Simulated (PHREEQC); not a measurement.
## Metal-bearing waste water: speciation

Consider water at 25 °C with 2.7 mmol/kgw ZnSO4, 0.53 mmol/kgw MgSO4, 0.16 mmol/kgw NaH2PO4 and 10 mmol/kgw NaCl. Closed to the air; pH follows from the charge balance.

All values are PHREEQC results (ion-association model, wateq4f.dat), not measurements.

Problem. Give the saturation index SI = log(IAP/K) of Mirabilite (Na2SO4:10H2O), Epsomite (MgSO4:7H2O), Zincite(c) (ZnO), Zn(OH)2-e (Zn(OH)2), Goslarite (ZnSO4:7H2O), before anything precipitates. Which could form?

Solution. Mirabilite -5.83; Epsomite -4.27; Zincite(c) -3.17; Zn(OH)2-e -3.53; Goslarite -3.75. All of them are undersaturated. (pH 5.43.)

H3PO4, which wateq4f.dat lacks, is added to it with the constant of phreeqc.dat. The database has no phosphate complexes of Zn.

A positive SI says that a solid can form, not how fast.
